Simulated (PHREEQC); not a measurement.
Solution (25 °C): 0.17 mol/kgw Pb(NO3)2 and 0.039 mol/kgw NaH2PO4. Closed to the air; pH follows from the charge balance.

Computed with PHREEQC (ion-association model, wateq4f.dat).

| quantity | before | after |
|---|---|---|
| pH | 4.30 | 4.40 |
| ionic strength (mol/kgw) | 0.384 | 0.212 |
| H3PO4 (mol/kgw) | 0.000185 | 8.03e-5 |
| HPO4-2 (mol/kgw) | 0.000143 | 7.67e-5 |
| NaHPO4- (mol/kgw) | 2.61e-6 | 8.48e-7 |

### Question
Name the change that produced these shifts.
A. Pb(NO3)2 from 0.17 to 0.255 mol/kgw
B. diluted 2-fold with water
C. Pb(NO3)2 left out
D. Pb(NO3)2 from 0.17 to 0.187 mol/kgw

### Answer
B, diluted 2-fold with water

This is a speciation only: nothing precipitates in the calculation. Some of these states are supersaturated (in Hxypyromorphite, for instance). H3PO4, which wateq4f.dat lacks, is added to it with the constant of phreeqc.dat. The database has no phosphate complexes of Pb.
